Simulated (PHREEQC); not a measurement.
PHREEQC input (ion-association model, phreeqc.dat):

```
SOLUTION 1
  temp 20
  units mol/kgw
  pH 7 charge
  S(-2) 0.032
  N(-3) 0.032
  C(4) 0.013
  Na 0.013
END
```

Output (species under 1e-08 mol/kgw left out):

```
Initial solution 1.

-----------------------------Solution composition------------------------------

	Elements           Molality       Moles

	C(4)              1.300e-02   1.300e-02
	N(-3)             3.200e-02   3.200e-02
	Na                1.300e-02   1.300e-02
	S(-2)             3.200e-02   3.200e-02

----------------------------Description of solution----------------------------

                                       pH  =   8.207      Charge balance
                                       pe  =   4.000
    Specific Conductance (µS/cm,  20°C)  = 4261
                        Density (g/cm³)  =   0.99937
                               Volume (L)  =   1.00336
                        Activity of water  =   0.998
                 Ionic strength (mol/kgw)  =   4.350e-02
                       Mass of water (kg)  =   1.000e+00
                 Total alkalinity (eq/kg)  =   4.500e-02
                       Total CO2 (mol/kg)  =   1.300e-02
                       Temperature (°C)  =  20.00
                  Electrical balance (eq)  =   2.089e-14
 Percent error, 100*(Cat-|An|)/(Cat+|An|)  =   0.00
                               Iterations  =   7
                                  Total H  = 1.111851e+02
                                  Total O  = 5.554506e+01

----------------------------Distribution of species----------------------------

                                               Log       Log       Log    mole V
   Species          Molality    Activity  Molality  Activity     Gamma  cm³/mol

   OH-             1.339e-06   1.101e-06    -5.873    -5.958    -0.085     -4.12
   H2O             5.551e+01   9.985e-01     1.744    -0.001     0.000     18.05
C(4)          1.300e-02
   HCO3-           1.262e-02   1.057e-02    -1.899    -1.976    -0.077     24.54
   CO2             1.567e-04   1.583e-04    -3.805    -3.800     0.004     34.19
   CO3-2           1.457e-04   7.168e-05    -3.836    -4.145    -0.308     -5.07
   NaHCO3          6.524e-05   6.590e-05    -4.185    -4.181     0.004      1.80
   NaCO3-          1.340e-05   1.113e-05    -4.873    -4.954    -0.081     -1.19
N(-3)         3.200e-02
   NH4+            3.043e-02   2.473e-02    -1.517    -1.607    -0.090     17.93
   NH3             1.569e-03   1.584e-03    -2.804    -2.800     0.004     24.19
Na            1.300e-02
   Na+             1.292e-02   1.077e-02    -1.889    -1.968    -0.079     -1.51
   NaHCO3          6.524e-05   6.590e-05    -4.185    -4.181     0.004      1.80
   NaCO3-          1.340e-05   1.113e-05    -4.873    -4.954    -0.081     -1.19
S(-2)         3.200e-02
   HS-             3.043e-02   2.501e-02    -1.517    -1.602    -0.085     20.51
   H2S             1.573e-03   1.589e-03    -2.803    -2.799     0.004     37.14
   S-2             7.084e-07   3.434e-07    -6.150    -6.464    -0.314     (0)

------------------------------Saturation indices-------------------------------

  Phase               SI** log IAP   log K(293 K,   1 atm)

  CO2(g)           -2.39     -3.80   -1.41  CO2
  H2(g)           -24.45    -27.54   -3.09  H2
  H2O(g)           -1.63     -0.00    1.63  H2O
  H2S(g)           -1.80     -9.81   -8.00  H2S
  NH3(g)           -4.70     -2.80    1.90  NH3
  O2(g)           -36.08    -38.94   -2.85  O2
  Sulfur           16.61     21.62    5.00  S

**For a gas, SI = log10(fugacity). Fugacity = pressure * phi / 1 atm.
  For ideal gases, phi = 1.
```

No solid was allowed to form. Carbamate, which ammonia and carbonate form, is missing from the database. Rows of some solids may be left out of the saturation table. The pe isn't typed and stays at its default of 4, so the indices of metals, sulfur and redox gases mean little.
